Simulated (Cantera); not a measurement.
A closed system holds: 1 mol SiC, 0.035 mol CO₂, 280 mol N₂, held at 1.00 bar.

Equilibrium computed with Cantera from the NASA thermochemical tables; the gas is ideal and each condensed phase is pure. Candidate condensed phases: C, Si, SiC, SiO₂, Si₂N₂O, Si₃N₄; 34 gas species. Mutual solubility and eutectic melting of coexisting phases are not modelled. Equilibrium is a limit: real reactors are often held back by kinetics, nucleation or transport. All values below are at 1277 °C.

Base state: N₂ 1.000, CO 0.000207 (mole fractions); condensed: C(graphite) + Si₂N₂O(s) + Si₃N₄(s).

Q: What changes in the equilibrium state with this change: CO₂ from 0.035 to 3.1 mol?

A: 
```tsv
species	before	after
N₂	1.000	0.986
CO	0.000207	0.0141
CO₂	<1e-9	0.000352
C(graphite), mol	0.977	0
Si₂N₂O(s), mol	0.0122	0
Si₃N₄(s), mol	0.325	0
SiO₂(β-quartz), mol	0	1.000
```
The tables hold silica as quartz up to 1696 K and as liquid above; real silica turns to tridymite and cristobalite and melts near 1996 K.
